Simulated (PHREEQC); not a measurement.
PHREEQC input (ion-association model, wateq4f.dat):

```
SOLUTION 1
  temp 88
  units mol/kgw
  pH 7 charge
  C(4) 0.222
  Na 0.384
  Cl 6.3e-05
  Li 6.3e-05
  F 0.022
END
```

Output:

```
Initial solution 1.

-----------------------------Solution composition------------------------------

	Elements           Molality       Moles

	C(4)              2.220e-01   2.220e-01
	Cl                6.300e-05   6.300e-05
	F                 2.200e-02   2.200e-02
	Li                6.300e-05   6.300e-05
	Na                3.840e-01   3.840e-01

----------------------------Description of solution----------------------------

                                       pH  =   8.720      Charge balance
                                       pe  =   4.000
                        Activity of water  =   0.992
                 Ionic strength (mol/kgw)  =   2.550e-01
                       Mass of water (kg)  =   1.000e+00
                 Total alkalinity (eq/kg)  =   3.620e-01
                       Total CO2 (mol/kg)  =   2.220e-01
                       Temperature (°C)  =  88.00
                  Electrical balance (eq)  =  -4.163e-13
 Percent error, 100*(Cat-|An|)/(Cat+|An|)  =  -0.00
                               Iterations  =   8
                                  Total H  = 1.110945e+02
                                  Total O  = 5.617226e+01

----------------------------Distribution of species----------------------------

                                               Log       Log       Log    mole V
   Species          Molality    Activity  Molality  Activity     Gamma  cm³/mol

   OH-             2.718e-04   1.781e-04    -3.566    -3.749    -0.184     (0)
   H+              2.489e-09   1.907e-09    -8.604    -8.720    -0.116      0.00
   H2O             5.551e+01   9.917e-01     1.744    -0.004     0.000     18.64
C(4)          2.220e-01
   NaCO3-          1.314e-01   9.249e-02    -0.881    -1.034    -0.153     (0)
   HCO3-           7.687e-02   5.409e-02    -1.114    -1.267    -0.153     (0)
   CO3-2           8.530e-03   2.092e-03    -2.069    -2.680    -0.610     (0)
   NaHCO3          4.943e-03   5.242e-03    -2.306    -2.281     0.025     (0)
   CO2             2.296e-04   2.435e-04    -3.639    -3.613     0.025     (0)
Cl            6.300e-05
   Cl-             6.300e-05   4.164e-05    -4.201    -4.381    -0.180     (0)
F             2.200e-02
   F-              2.073e-02   1.358e-02    -1.683    -1.867    -0.184     (0)
   NaF             1.270e-03   1.347e-03    -2.896    -2.871     0.025     (0)
   HF              1.287e-07   1.364e-07    -6.891    -6.865     0.025     (0)
   HF2-            1.180e-08   7.727e-09    -7.928    -8.112    -0.184     (0)
   H2F2            3.708e-15   3.932e-15   -14.431   -14.405     0.025     (0)
H(0)          2.894e-29
   H2              1.447e-29   1.534e-29   -28.840   -28.814     0.025     (0)
Li            6.300e-05
   Li+             6.300e-05   4.513e-05    -4.201    -4.346    -0.145     (0)
Na            3.840e-01
   Na+             2.464e-01   1.723e-01    -0.608    -0.764    -0.155     (0)
   NaCO3-          1.314e-01   9.249e-02    -0.881    -1.034    -0.153     (0)
   NaHCO3          4.943e-03   5.242e-03    -2.306    -2.281     0.025     (0)
   NaF             1.270e-03   1.347e-03    -2.896    -2.871     0.025     (0)
O(0)          2.001e-18
   O2              1.001e-18   1.061e-18   -18.000   -17.974     0.025     (0)

------------------------------Saturation indices-------------------------------

  Phase               SI** log IAP   log K(361 K,   1 atm)

  CO2(g)           -1.68     -3.61   -1.93  CO2
  H2(g)           -25.44    -28.81   -3.37  H2
  H2O(g)           -0.17     -0.00    0.16  H2O
  Halite           -6.84     -5.14    1.70  NaCl
  Nahcolite        -1.96     -2.03   -0.07  NaHCO3
  Natron           -4.95     -4.24    0.70  Na2CO3:10H2O
  O2(g)           -14.86    -17.97   -3.11  O2
  Thermonatrite    -3.98     -4.21   -0.23  Na2CO3:H2O
  Trona            -3.15     -6.24   -3.10  NaHCO3:Na2CO3:2H2O

**For a gas, SI = log10(fugacity). Fugacity = pressure * phi / 1 atm.
  For ideal gases, phi = 1.
```

This is a speciation only: nothing precipitates in the calculation. Complexes and solids missing from the database can't appear. At this temperature some constants are extrapolated from 25 °C, and those without enthalpy data are left unchanged. Rows of some solids may be left out of the saturation table. The pe isn't typed and stays at its default of 4, so the indices of metals, sulfur and redox gases mean little. Solids whose constants lack an enthalpy keep their 25 °C log K in the table.
